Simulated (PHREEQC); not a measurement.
PHREEQC input (ion-association model, wateq4f.dat):

```
SOLUTION 1
  temp 25
  units mol/kgw
  pH 7 charge
  F 0.0394
  Si 0.002
  B 0.0049
  N(5) 0.027
END
```

Output (species under 1e-12 mol/kgw left out):

```
Initial solution 1.

-----------------------------Solution composition------------------------------

	Elements           Molality       Moles

	B                 4.900e-03   4.900e-03
	F                 3.940e-02   3.940e-02
	N(5)              2.700e-02   2.700e-02
	Si                2.000e-03   2.000e-03

----------------------------Description of solution----------------------------

                                       pH  =   1.510      Charge balance
                                       pe  =   4.000
                        Activity of water  =   0.999
                 Ionic strength (mol/kgw)  =   3.770e-02
                       Mass of water (kg)  =   1.000e+00
                 Total alkalinity (eq/kg)  =  -6.640e-02
                       Temperature (°C)  =  25.00
                  Electrical balance (eq)  =  -5.204e-17
 Percent error, 100*(Cat-|An|)/(Cat+|An|)  =  -0.00
                               Iterations  =  10
                                  Total H  = 1.110591e+02
                                  Total O  = 5.558872e+01

----------------------------Distribution of species----------------------------

                                               Log       Log       Log    mole V
   Species          Molality    Activity  Molality  Activity     Gamma  cm³/mol

   H+              3.571e-02   3.090e-02    -1.447    -1.510    -0.063      0.00
   H2O             5.551e+01   9.987e-01     1.744    -0.001     0.000     18.07
B             4.900e-03
   BF4-            4.291e-03   3.525e-03    -2.367    -2.453    -0.085     (0)
   H3BO3           4.104e-04   4.139e-04    -3.387    -3.383     0.004     (0)
   BF3OH-          1.727e-04   1.419e-04    -3.763    -3.848    -0.085     (0)
   BF2(OH)2-       2.584e-05   2.122e-05    -4.588    -4.673    -0.085     (0)
   BF(OH)3-        3.954e-08   3.248e-08    -7.403    -7.488    -0.085     (0)
   H2BO3-          9.386e-12   7.710e-12   -11.028   -11.113    -0.085     (0)
F             3.940e-02
   HF              9.054e-03   9.133e-03    -2.043    -2.039     0.004     (0)
   BF4-            4.291e-03   3.525e-03    -2.367    -2.453    -0.085     (0)
   SiF6-2          1.988e-03   9.955e-04    -2.702    -3.002    -0.300     (0)
   F-              2.375e-04   1.971e-04    -3.624    -3.705    -0.081     (0)
   H2F2            2.155e-04   2.174e-04    -3.667    -3.663     0.004     (0)
   BF3OH-          1.727e-04   1.419e-04    -3.763    -3.848    -0.085     (0)
   BF2(OH)2-       2.584e-05   2.122e-05    -4.588    -4.673    -0.085     (0)
   HF2-            8.322e-06   6.907e-06    -5.080    -5.161    -0.081     (0)
   BF(OH)3-        3.954e-08   3.248e-08    -7.403    -7.488    -0.085     (0)
N(5)          2.700e-02
   NO3-            2.700e-02   2.230e-02    -1.569    -1.652    -0.083     (0)
Si            2.000e-03
   SiF6-2          1.988e-03   9.955e-04    -2.702    -3.002    -0.300     (0)
   H4SiO4          1.214e-05   1.225e-05    -4.916    -4.912     0.004     (0)

------------------------------Saturation indices-------------------------------

  Phase               SI** log IAP   log K(298 K,   1 atm)

  Chalcedony       -1.36     -4.91   -3.55  SiO2
  Cristobalite     -1.32     -4.91   -3.59  SiO2
  H2(g)           -11.02    -14.17   -3.15  H2
  H2O(g)           -1.51     -0.00    1.51  H2O
  O2(g)           -61.15    -64.04   -2.89  O2
  Quartz           -0.93     -4.91   -3.98  SiO2
  Silicagel        -1.89     -4.91   -3.02  SiO2
  SiO2(a)          -2.20     -4.91   -2.71  SiO2

**For a gas, SI = log10(fugacity). Fugacity = pressure * phi / 1 atm.
  For ideal gases, phi = 1.
```

Precipitation was switched off in this run. SiF6-2 is the database's only silicon fluoride. Real BF4- forms and hydrolyses slowly; the run takes it at equilibrium. Rows of some solids may be left out of the saturation table. The pe isn't typed and stays at its default of 4, so the indices of metals, sulfur and redox gases mean little.
